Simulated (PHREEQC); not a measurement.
0.9 g of hydrous ferric oxide (600 m²/g; 0.2 weak and 0.005 strong sites per Fe, Dzombak-Morel constants, diffuse double layer) in 1 kg of water with 0.05 mol/kgw of an inert sodium salt, at 25 °C; the pH is set by adding NaOH or the inert anion's acid. Oxygen is held at 0.21 atm. No CO2 enters from the air. Precipitation was switched off in this run.

Base run: PHREEQC, ion-association model, wateq4f.dat. Each further column changes one thing. The table gives surface charge σ (C/m²).

```json
[
 {"pH": "3", "base": "0.357", "background salt from 0.05 to 0.005 mol/kgw": "0.307", "oxide from 0.9 to 4.5 g/kgw": "0.358", "0.0081 mol/kgw CdCl2 added": "0.361"},
 {"pH": "4.33", "base": "0.259", "background salt from 0.05 to 0.005 mol/kgw": "0.151", "oxide from 0.9 to 4.5 g/kgw": "0.261", "0.0081 mol/kgw CdCl2 added": "0.274"},
 {"pH": "5.67", "base": "0.115", "background salt from 0.05 to 0.005 mol/kgw": "0.052", "oxide from 0.9 to 4.5 g/kgw": "0.116", "0.0081 mol/kgw CdCl2 added": "0.130"},
 {"pH": "7", "base": "0.034", "background salt from 0.05 to 0.005 mol/kgw": "0.013", "oxide from 0.9 to 4.5 g/kgw": "0.034", "0.0081 mol/kgw CdCl2 added": "0.083"},
 {"pH": "8.33", "base": "-0.006", "background salt from 0.05 to 0.005 mol/kgw": "-0.002", "oxide from 0.9 to 4.5 g/kgw": "-0.006", "0.0081 mol/kgw CdCl2 added": "0.087"},
 {"pH": "9.67", "base": "-0.055", "background salt from 0.05 to 0.005 mol/kgw": "-0.022", "oxide from 0.9 to 4.5 g/kgw": "-0.055", "0.0081 mol/kgw CdCl2 added": "0.077"},
 {"pH": "11", "base": "-0.159", "background salt from 0.05 to 0.005 mol/kgw": "-0.082", "oxide from 0.9 to 4.5 g/kgw": "-0.160", "0.0081 mol/kgw CdCl2 added": "0.037"}
]
```

The oxide is taken as insoluble; below pH 4 it would dissolve. In at least one series the solution becomes supersaturated in solids that the run did not let form, among them Cd(OH)2, CdOHCl.
